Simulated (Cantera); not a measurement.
Source: NASA polynomial tables (part measured, part estimated), evaluated in Cantera. Values are per mole of reaction as written; species without (g) are pure solids or liquids, kept so even where they would boil at 1 bar.

O₂(g) + 2 CrN ⇌ 2 Cr + 2 NO(g)

```csv
T (K),ΔH° (kJ),ΔS° (J/K),ΔG° (kJ),log10 K
375,[?],[?],[?],[?]
475,413.7,179.9,328.2,-36.09
575,[?],[?],[?],[?]
675,410.7,174.7,292.8,-22.66
775,409.4,172.8,275.4,-18.56
875,408.1,171.3,258.2,-15.41
975,407.1,170.2,241.2,-12.92
1075,[?],[?],[?],[?]
1175,405.6,168.8,207.3,-9.21
```

Question: Complete the blanks.

Answer: 
- 375, ΔH° (kJ): 415.4
- 375, ΔS° (J/K): 184.1
- 375, ΔG° (kJ): 346.4
- 375, log10 K: -48.25
- 575, ΔH° (kJ): 412.2
- 575, ΔS° (J/K): 177.0
- 575, ΔG° (kJ): 310.4
- 575, log10 K: -28.20
- 1075, ΔH° (kJ): 406.2
- 1075, ΔS° (J/K): 169.3
- 1075, ΔG° (kJ): 224.2
- 1075, log10 K: -10.89
